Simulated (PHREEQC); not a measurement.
Solution (25 °C): 0.18 mol/kgw HF, 0.014 mol/kgw NaF and 0.26 mol/kgw H3PO4. Closed to the air; pH follows from the charge balance.

Equilibrium calculation in PHREEQC: ion-association model, wateq4f.dat.

Each row changes one thing in this solution. No solid was allowed to form.

```tsv
case	pH	ionic strength (mol/kgw)	H3PO4 (mol/kgw)	HF (mol/kgw)	H2PO4- (mol/kgw)	H2F2 (mol/kgw)
as made	1.46	0.0547	0.209	0.117	0.0506	0.0359
temperature from 25 to 40 °C	1.50	0.0514	0.213	?	?	0.0271
diluted 100-fold with water	?	0.00246	0.000611	0.00146	0.00199	5.54e-6
NaF from 0.014 to 0.0028 mol/kgw	1.41	0.0487	0.215	0.112	0.0453	0.0331
0.016 mol/kgw NaHCO3 added	1.54	0.0641	0.201	0.116	0.0591	0.0357
HF from 0.18 to 0.036 mol/kgw	?	?	0.208	0.0402	0.0520	0.00426
```

Task: Some entries are withheld; supply them.

Result: 
- temperature from 25 to 40 °C, HF (mol/kgw): 0.134
- temperature from 25 to 40 °C, H2PO4- (mol/kgw): 0.0472
- diluted 100-fold with water, pH: 2.66
- HF from 0.18 to 0.036 mol/kgw, pH: 1.48
- HF from 0.18 to 0.036 mol/kgw, ionic strength (mol/kgw): 0.0532

wateq4f.dat counts part of the HF as a dimer, H2F2, which phreeqc.dat doesn't know; its constant is uncertain. H3PO4, which wateq4f.dat lacks, is added to it with the constant of phreeqc.dat. At this temperature some constants are extrapolated from 25 °C, and those without enthalpy data are left unchanged.
